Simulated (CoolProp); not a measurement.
A single-stage vapour-compression cycle with R1234yf: evaporating at 240.15 K (dew point), condensing at 304.15 K (bubble point), superheat 5 K, subcooling 8 K, compressor efficiency 0.75, no pressure losses. Each further row changes one setting.

Computed with CoolProp (reference Helmholtz-energy equation of state, Lemmon 2022).

```
case                              cooling COP  pressure ratio  discharge temperature (K)  refrigerating effect (kJ/kg)  volumetric capacity (kJ/m³)
--------------------------------  -----------  --------------  -------------------------  ----------------------------  ---------------------------
as stated                                2.12            9.31                      319.8                           114                          576
evaporating temperature 245.15 K         2.42            7.46                      318.1                           118                          731
condensing temperature 299.15 K          2.40            8.12                      314.7                           121                          610
subcooling 13 K                          2.25            9.31                      319.8                           121                          610
superheat 15 K                           2.17            9.31                      330.1                           123                          590
compressor efficiency 0.65               1.84            9.31                      327.6                           114                          576
```
